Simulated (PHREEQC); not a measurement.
A made-up water analysis in mg/kgw, 20 °C, pH 3.08, pe 8.5:

| constituent | mg/kgw |
|---|---|
| Na | 358 |
| K | 0.017 |
| Ca | 34 |
| Mg | 106 |
| Cl | 108 |
| S(6) as SO4 | 1210 |
| Mn(2) | 4.76 |
| Ba | 2.41 |

Na is adjusted to close the charge balance.
Valence states are taken as typed.

Model: ion-association model, wateq4f.dat, run in PHREEQC.

Problem. The ionic strength comes out as 0.0372 mol/kgw. What activity coefficients do NaSO4-, Ba+2, Ca+2, H+, CaHSO4+ get?

Solution. NaSO4- 0.85, Ba+2 0.51, Ca+2 0.51, H+ 0.87, CaHSO4+ 0.84.

This is a speciation only: nothing precipitates in the calculation. Saturation is exceeded, for instance for Barite; the values hold only as long as no solid forms.
